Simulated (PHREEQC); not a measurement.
A solution holds 5.5 mmol/kgw LiOH, at 20 °C. Closed to the air; pH follows from the charge balance.

Model: ion-association model, wateq4f.dat, run in PHREEQC.

| quantity | before | after |
|---|---|---|
| pH | 11.87 | 7.52 |
| ionic strength (mol/kgw) | 0.00550 | 0.00550 |

What was changed between the two runs?
A. LiOH replaced by Li2CO3 at the same molality
B. 0.0002 mol/kgw H3AsO3 added
C. 0.00043 mol/kgw CsF added
D. LiOH replaced by LiF at the same molality
E. diluted 10-fold with water

D, LiOH replaced by LiF at the same molality

No solid was allowed to form.
